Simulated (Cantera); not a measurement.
**Ignition delay**

Mixture: 12.3 % C2H4, 18.4 % O2, 69.3 % N2, equivalence ratio 2.0, at 1100000 Pa, adiabatic and at constant volume. Ignition delay is the time to a rise of 400 K.

Detailed kinetics in Cantera: GRI-Mech 3.0 (53 species, 325 reactions). GRI-Mech 3.0 was tuned for natural gas; its chemistry of ethylene as a main component is partial and can be far from experiment.

| T0 (K) | delay (ms) |
|---|---|
| 1250 | 0.279 |
| 1300 | 0.0914 |
| 1350 | 0.0340 |
| 1400 | 0.0144 |
| 1450 | 0.00735 |
| 1500 | 0.00447 |
| 1550 | 0.00307 |
| 1600 | 0.00228 |

| Item | Value |
|---|---|
| apparent activation energy between 1500 and 1600 K | 130 kJ/mol |
